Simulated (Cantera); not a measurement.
Feed: 1 mol Ti(NMe2)4, 240 mol H2, 69 mol N2, 2.6 mol H2O, held at 1875 K and 0.100 bar.

These are equilibrium values from Cantera (NASA tables, ideal gas, pure condensed phases), not measurements of a reactor. Candidate condensed phases: C, C6H6, C7H8, C8H18, H2O, Ti, TiC, TiN, TiO, TiO2, Ti2O3, Ti3O5, Ti4O7; 139 gas species. The feed counts by its element totals alone. TiC: taken at fixed stoichiometry. Kinetics and transport are ignored.

Base state: H2 0.772, N2 0.214, CO 0.00791, HCN 0.00355, H 0.00182, C2H2 (acetylene) 0.000245, HNC 0.000158, CH4 3.61e-5 (mole fractions); condensed: C(graphite) + TiC(s).

Problem. What changes in the equilibrium state with this change: pressure from 0.100 bar to 1.33 mbar?

Solution. 
```csv
species,before,after
H2,0.772,0.760
N2,0.214,0.213
H,0.00182,0.0156
CH4,3.61e-5,4.66e-7
C2H2 (acetylene),0.000245,0.000241
HCN,0.00355,0.00351
HNC,0.000158,0.000156
CO,0.00791,0.00786
"C(graphite), mol",3.01,3.03
"TiC(s), mol",1.00,1.000
```
